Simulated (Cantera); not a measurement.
Source: NASA polynomial tables (part measured, part estimated), evaluated in Cantera. Values are per mole of reaction as written; species without (g) are pure solids or liquids, kept so even where they would boil at 1 bar.

6 OH(g) + 7 Hg(g) + N2O(g) → 7 HgO + 2 NH3(g)

| T (K) | ΔH° (kJ) | ΔS° (J/K) | ΔG° (kJ) | log10 K |
|---|---|---|---|---|
| 300 | -1474.7 | -1669.6 | -973.8 | 169.55 |
| 425 | -1470.0 | -1656.9 | -765.8 | 94.12 |
| 475 | -1466.8 | -1649.9 | -683.1 | 75.12 |
| 525 | -1463.0 | -1642.2 | -600.8 | 59.78 |
| 575 | -1458.6 | -1634.2 | -518.9 | 47.14 |
| 625 | ___ | ___ | ___ | ___ |
| 675 | ___ | ___ | ___ | ___ |
| 725 | -1442.5 | -1609.5 | -275.6 | 19.86 |
| 775 | -1436.4 | -1601.3 | -195.4 | 13.17 |
| 825 | -1430.0 | -1593.4 | -115.5 | 7.31 |
| 875 | -1423.4 | -1585.6 | -36.0 | 2.15 |

What belongs in the gaps?


- 625, ΔH° (kJ): -1453.6
- 625, ΔS° (J/K): -1626.0
- 625, ΔG° (kJ): -437.4
- 625, log10 K: 36.55
- 675, ΔH° (kJ): -1448.3
- 675, ΔS° (J/K): -1617.7
- 675, ΔG° (kJ): -356.3
- 675, log10 K: 27.57
